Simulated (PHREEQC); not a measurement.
Solution (42 °C): 0.072 mol HF, 0.054 mol H2SiF6, 0.00019 mol H3BO3 and 0.26 mol HCl per kg of water. Closed to the air; pH follows from the charge balance.

Model: ion-association model, phreeqc.dat, run in PHREEQC.

Problem. Give the saturation index SI = log(IAP/K) of Quartz (SiO2), Chalcedony (SiO2), SiO2(a) (SiO2), before anything precipitates. Which could form?

Solution. Quartz -2.31; Chalcedony -2.69; SiO2(a) -3.47. All of them are undersaturated. (pH 0.55.)

Away from 25 °C the constants follow the database's enthalpies or fits; those with neither stay at their 25 °C values. SiF6-2 is the database's only silicon fluoride. Real BF4- forms and hydrolyses slowly; the run takes it at equilibrium.
